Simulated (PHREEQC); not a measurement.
PHREEQC input (ion-association model, wateq4f.dat):

```
SOLUTION 1
  temp 35
  units mmol/kgw
  pH 7 charge
  Cl 3.242
  Pb 1.6
  Na 0.042
  N(5) 0.3
  Cu(2) 0.15
END
```

Output:

```
Initial solution 1.

-----------------------------Solution composition------------------------------

	Elements           Molality       Moles

	Cl                3.242e-03   3.242e-03
	Cu(2)             1.500e-04   1.500e-04
	N(5)              3.000e-04   3.000e-04
	Na                4.200e-05   4.200e-05
	Pb                1.600e-03   1.600e-03

----------------------------Description of solution----------------------------

                                       pH  =   5.308      Charge balance
                                       pe  =   4.000
                        Activity of water  =   1.000
                 Ionic strength (mol/kgw)  =   4.947e-03
                       Mass of water (kg)  =   1.000e+00
                 Total alkalinity (eq/kg)  =   6.891e-16
                       Temperature (°C)  =  35.00
                  Electrical balance (eq)  =   7.736e-15
 Percent error, 100*(Cat-|An|)/(Cat+|An|)  =   0.00
                               Iterations  =   8
                                  Total H  = 1.110124e+02
                                  Total O  = 5.550712e+01

----------------------------Distribution of species----------------------------

                                               Log       Log       Log    mole V
   Species          Molality    Activity  Molality  Activity     Gamma  cm³/mol

   H+              5.276e-06   4.922e-06    -5.278    -5.308    -0.030      0.00
   OH-             4.509e-09   4.172e-09    -8.346    -8.380    -0.034     (0)
   H2O             5.551e+01   9.999e-01     1.744    -0.000     0.000     18.12
Cl            3.242e-03
   Cl-             3.076e-03   2.846e-03    -2.512    -2.546    -0.034     (0)
   PbCl+           1.632e-04   1.512e-04    -3.787    -3.821    -0.033     (0)
   CuCl+           1.464e-06   1.356e-06    -5.834    -5.868    -0.033     (0)
   PbCl2           5.685e-07   5.692e-07    -6.245    -6.245     0.000     (0)
   CuCl2           2.299e-09   2.301e-09    -8.639    -8.638     0.000     (0)
   PbCl3-          1.475e-09   1.366e-09    -8.831    -8.865    -0.033     (0)
   PbCl4-2         2.726e-12   2.005e-12   -11.564   -11.698    -0.133     (0)
   CuCl3-          2.980e-14   2.759e-14   -13.526   -13.559    -0.033     (0)
   CuCl4-2         6.656e-19   4.924e-19   -18.177   -18.308    -0.131     (0)
Cu(2)         1.500e-04
   Cu+2            1.480e-04   1.102e-04    -3.830    -3.958    -0.128     (0)
   CuCl+           1.464e-06   1.356e-06    -5.834    -5.868    -0.033     (0)
   CuOH+           2.418e-07   2.239e-07    -6.617    -6.650    -0.033     (0)
   Cu(OH)2         9.491e-08   9.502e-08    -7.023    -7.022     0.000     (0)
   Cu2(OH)2+2      7.792e-08   5.731e-08    -7.108    -7.242    -0.133     (0)
   CuCl2           2.299e-09   2.301e-09    -8.639    -8.638     0.000     (0)
   CuCl3-          2.980e-14   2.759e-14   -13.526   -13.559    -0.033     (0)
   Cu(OH)3-        1.256e-15   1.163e-15   -14.901   -14.934    -0.033     (0)
   CuCl4-2         6.656e-19   4.924e-19   -18.177   -18.308    -0.131     (0)
   Cu(OH)4-2       6.410e-23   4.715e-23   -22.193   -22.327    -0.133     (0)
H(0)          3.111e-22
   H2              1.556e-22   1.557e-22   -21.808   -21.808     0.000     (0)
N(5)          3.000e-04
   NO3-            2.954e-04   2.731e-04    -3.530    -3.564    -0.034     (0)
   PbNO3+          4.577e-06   4.239e-06    -5.339    -5.373    -0.033     (0)
Na            4.200e-05
   Na+             4.200e-05   3.892e-05    -4.377    -4.410    -0.033     (0)
O(0)          0.000e+00
   O2              0.000e+00   0.000e+00   -45.643   -45.642     0.000     (0)
Pb            1.600e-03
   Pb+2            1.427e-03   1.049e-03    -2.846    -2.979    -0.133     (0)
   PbCl+           1.632e-04   1.512e-04    -3.787    -3.821    -0.033     (0)
   PbNO3+          4.577e-06   4.239e-06    -5.339    -5.373    -0.033     (0)
   PbOH+           4.489e-06   4.157e-06    -5.348    -5.381    -0.033     (0)
   PbCl2           5.685e-07   5.692e-07    -6.245    -6.245     0.000     (0)
   Pb2OH+3         1.949e-07   9.766e-08    -6.710    -7.010    -0.300     (0)
   PbCl3-          1.475e-09   1.366e-09    -8.831    -8.865    -0.033     (0)
   Pb(OH)2         3.282e-10   3.286e-10    -9.484    -9.483     0.000     (0)
   Pb3(OH)4+2      1.506e-11   1.108e-11   -10.822   -10.955    -0.133     (0)
   PbCl4-2         2.726e-12   2.005e-12   -11.564   -11.698    -0.133     (0)
   Pb(OH)3-        8.275e-16   7.664e-16   -15.082   -15.116    -0.033     (0)
   Pb(OH)4-2       4.849e-22   3.567e-22   -21.314   -21.448    -0.133     (0)

------------------------------Saturation indices-------------------------------

  Phase               SI** log IAP   log K(308 K,   1 atm)

  Atacamite        -1.43      5.46    6.90  Cu2(OH)3Cl
  Cotunnite        -3.43     -8.07   -4.64  PbCl2
  Cu(OH)2          -1.62      6.66    8.28  Cu(OH)2
  Cu2(OH)3NO3      -4.38      4.44    8.83  Cu2(OH)3NO3
  H2(g)           -18.62    -21.81   -3.19  H2
  H2O(g)           -1.26     -0.00    1.26  H2O
  Halite           -8.56     -6.96    1.60  NaCl
  Litharge         -4.69      7.64   12.33  PbO
  Massicot         -4.87      7.64   12.51  PbO
  Melanothallite  -12.49     -9.05    3.44  CuCl2
  Minium          -29.72     41.53   71.25  Pb3O4
  O2(g)           -42.69    -45.64   -2.96  O2
  Pb(OH)2          -0.18      7.64    7.82  Pb(OH)2
  Pb2O(OH)2       -10.93     15.27   26.20  PbO:Pb(OH)2
  Pb2O3           -27.15     33.89   61.04  Pb2O3
  PbMetal         -15.26    -10.98    4.28  Pb
  PbO:0.3H2O       -5.34      7.64   12.98  PbO:0.33H2O
  Plattnerite     -21.37     26.25   47.62  PbO2
  Tenorite         -0.60      6.66    7.26  CuO

**For a gas, SI = log10(fugacity). Fugacity = pressure * phi / 1 atm.
  For ideal gases, phi = 1.
```

This is a speciation only: nothing precipitates in the calculation. Species that the database lacks are ignored. Rows of some solids may be left out of the saturation table. The pe isn't typed and stays at its default of 4, so the indices of metals, sulfur and redox gases mean little. Solids whose constants lack an enthalpy keep their 25 °C log K in the table.
